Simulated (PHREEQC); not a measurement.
PHREEQC input (ion-association model, phreeqc.dat):

```
SOLUTION 1
  temp 25
  units mmol/kgw
  pH 7 charge
  Cl 16.82
  Pb 0.16
  Na 16.5
  N(5) 0.1
  Zn 0.05
END
```

Output:

```
Initial solution 1.

-----------------------------Solution composition------------------------------

	Elements           Molality       Moles

	Cl                1.682e-02   1.682e-02
	N(5)              1.000e-04   1.000e-04
	Na                1.650e-02   1.650e-02
	Pb                1.600e-04   1.600e-04
	Zn                5.000e-05   5.000e-05

----------------------------Description of solution----------------------------

                                       pH  =   5.927      Charge balance
                                       pe  =   4.000
    Specific Conductance (µS/cm,  25°C)  = 1948
                        Density (g/cm³)  =   0.99778
                               Volume (L)  =   1.00325
                        Activity of water  =   0.999
                 Ionic strength (mol/kgw)  =   1.703e-02
                       Mass of water (kg)  =   1.000e+00
                 Total alkalinity (eq/kg)  =   5.358e-16
                       Temperature (°C)  =  25.00
                  Electrical balance (eq)  =   1.139e-14
 Percent error, 100*(Cat-|An|)/(Cat+|An|)  =   0.00
                               Iterations  =   5
                                  Total H  = 1.110124e+02
                                  Total O  = 5.550652e+01

----------------------------Distribution of species----------------------------

                                               Log       Log       Log    mole V
   Species          Molality    Activity  Molality  Activity     Gamma  cm³/mol

   H+              1.321e-06   1.183e-06    -5.879    -5.927    -0.048      0.00
   OH-             9.774e-09   8.555e-09    -8.010    -8.068    -0.058     -4.00
   H2O             5.551e+01   9.994e-01     1.744    -0.000     0.000     18.07
Cl            1.682e-02
   Cl-             1.677e-02   1.470e-02    -1.775    -1.833    -0.057     18.17
   PbCl+           4.479e-05   3.935e-05    -4.349    -4.405    -0.056      8.02
   ZnCl+           1.323e-06   1.161e-06    -5.878    -5.935    -0.057    -13.89
   PbCl2           9.130e-07   9.166e-07    -6.040    -6.038     0.002     34.97
   ZnCl2           1.780e-08   1.787e-08    -7.750    -7.748     0.002    102.03
   PbCl3-          1.218e-08   1.070e-08    -7.914    -7.971    -0.056     66.04
   ZnOHCl          1.202e-08   1.207e-08    -7.920    -7.918     0.002     (0)
   ZnCl3-          3.359e-10   2.947e-10    -9.474    -9.531    -0.057     16.95
   PbCl4-2         1.264e-10   7.529e-11    -9.898   -10.123    -0.225    101.72
   ZnCl4-2         3.596e-12   2.171e-12   -11.444   -11.663    -0.219    145.59
H(0)          1.972e-23
   H2              9.861e-24   9.899e-24   -23.006   -23.004     0.002     28.61
N(5)          1.000e-04
   NO3-            9.990e-05   8.722e-05    -4.000    -4.059    -0.059     29.58
   PbNO3+          9.874e-08   8.674e-08    -7.005    -7.062    -0.056     (0)
Na            1.650e-02
   Na+             1.650e-02   1.453e-02    -1.783    -1.838    -0.055     -1.34
   NaOH            1.238e-20   1.243e-20   -19.907   -19.906     0.002     (0)
O(0)          0.000e+00
   O2              0.000e+00   0.000e+00   -46.373   -46.372     0.002     30.40
Pb            1.600e-04
   Pb+2            1.129e-04   6.724e-05    -3.947    -4.172    -0.225    -15.24
   PbCl+           4.479e-05   3.935e-05    -4.349    -4.405    -0.056      8.02
   PbOH+           1.261e-06   1.108e-06    -5.899    -5.955    -0.056     (0)
   PbCl2           9.130e-07   9.166e-07    -6.040    -6.038     0.002     34.97
   PbNO3+          9.874e-08   8.674e-08    -7.005    -7.062    -0.056     (0)
   PbCl3-          1.218e-08   1.070e-08    -7.914    -7.971    -0.056     66.04
   Pb2OH+3         5.354e-09   1.668e-09    -8.271    -8.778    -0.506     (0)
   Pb(OH)2         3.629e-10   3.644e-10    -9.440    -9.438     0.002     (0)
   PbCl4-2         1.264e-10   7.529e-11    -9.898   -10.123    -0.225    101.72
   Pb3(OH)4+2      3.434e-13   2.045e-13   -12.464   -12.689    -0.225     (0)
   Pb(OH)3-        4.025e-15   3.536e-15   -14.395   -14.452    -0.056     (0)
   Pb(OH)4-2       1.150e-20   6.846e-21   -19.939   -20.165    -0.225     (0)
Zn            5.000e-05
   Zn+2            4.862e-05   2.934e-05    -4.313    -4.532    -0.219    -25.07
   ZnCl+           1.323e-06   1.161e-06    -5.878    -5.935    -0.057    -13.89
   ZnOH+           3.096e-08   2.719e-08    -7.509    -7.566    -0.056     (0)
   ZnCl2           1.780e-08   1.787e-08    -7.750    -7.748     0.002    102.03
   ZnOHCl          1.202e-08   1.207e-08    -7.920    -7.918     0.002     (0)
   ZnCl3-          3.359e-10   2.947e-10    -9.474    -9.531    -0.057     16.95
   Zn(OH)2         2.628e-10   2.639e-10    -9.580    -9.579     0.002     (0)
   ZnCl4-2         3.596e-12   2.171e-12   -11.444   -11.663    -0.219    145.59
   Zn(OH)3-        8.028e-16   7.053e-16   -15.095   -15.152    -0.056     (0)
   Zn(OH)4-2       1.586e-22   9.447e-23   -21.800   -22.025    -0.225     (0)

------------------------------Saturation indices-------------------------------

  Phase               SI** log IAP   log K(298 K,   1 atm)

  H2(g)           -19.90    -23.00   -3.10  H2
  H2O(g)           -1.50     -0.00    1.50  H2O
  Halite           -5.24     -3.67    1.57  NaCl
  O2(g)           -43.48    -46.37   -2.89  O2
  Pb(OH)2          -0.47      7.68    8.15  Pb(OH)2
  Zn(OH)2(e)       -4.18      7.32   11.50  Zn(OH)2

**For a gas, SI = log10(fugacity). Fugacity = pressure * phi / 1 atm.
  For ideal gases, phi = 1.
```

No solid was allowed to form. Species that the database lacks are ignored. Rows of some solids may be left out of the saturation table. The pe isn't typed and stays at its default of 4, so the indices of metals, sulfur and redox gases mean little.
